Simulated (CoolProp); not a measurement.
A single-stage vapour-compression cycle with the fluid: evaporating at 203.15 K (dew point), condensing at 233.15 K (bubble point), superheat 5 K, subcooling 5 K, compressor efficiency 0.9, no pressure losses. The same conditions are run with several fluids, on thermodynamics alone (safety and materials aside).

Values from CoolProp's reference Helmholtz-energy equation of state of each fluid (hydrogen sulfide: Lemmon 2006; R125: Lemmon 2005; carbonyl sulfide: Lemmon 2006; R1234yf: Lemmon 2022; ethylene: Smukala 2000; CHF3 (R23): Penoncello 2003).

Task: Rank hydrogen sulfide, R125, carbonyl sulfide, R1234yf, ethylene, CHF3 (R23) by cooling COP, highest first.

Result: R1234yf (5.62), R125 (5.57), carbonyl sulfide (5.40), CHF3 (R23) (5.33), hydrogen sulfide (5.30), ethylene (5.15)

```
fluid             pressure ratio  discharge temperature (K)  refrigerating effect (kJ/kg)  volumetric capacity (kJ/m³)
----------------  --------------  -------------------------  ----------------------------  ---------------------------
hydrogen sulfide            4.26                      307.5                           513                          618
R125                        4.93                      251.1                           151                          321
carbonyl sulfide            4.35                      294.6                           295                          379
R1234yf                     5.59                      251.2                           176                          130
ethylene                    2.81                      270.1                           367                         3400
CHF3 (R23)                  3.65                      271.3                           200                         1670
```
